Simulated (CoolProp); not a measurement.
CF3OCH3 (HFE-143m) along the isobar 7.2 MPa: Z from the reference equation and from simpler models built on Tc = 104.8 °C, pc = 3.645 MPa, ω = 0.289; each cubic takes its own stable root.

Computed with CoolProp (reference Helmholtz-energy equation of state, Akasaka 2012).

| T (°C) | phase | reference |
|---|---|---|
| -6.75 | liquid | 0.2682 |
| 12.45 | liquid | 0.2612 |
| 31.65 | liquid | 0.2568 |
| 50.85 | liquid | 0.2554 |
| 70.05 | liquid | 0.2576 |
| 89.25 | liquid | 0.2651 |
| 108.45 | supercritical | 0.2823 |
| 127.65 | supercritical | 0.3224 |
| 146.85 | supercritical | 0.4147 |

Problem. How far does each simpler model (Redlich-Kwong, Soave-Redlich-Kwong, Peng-Robinson) lie from the reference over these 9 states: mean and median of the absolute difference, and the worst?

Solution. 
- Redlich-Kwong: mean 21.3 %, median 22.9 %, worst +24.7 % at 89.25 °C and 7.2 MPa
- Soave-Redlich-Kwong: mean 21.0 %, median 20.5 %, worst +26.4 % at 127.65 °C and 7.2 MPa
- Peng-Robinson: mean 8.6 %, median 7.2 %, worst +15.8 % at 127.65 °C and 7.2 MPa
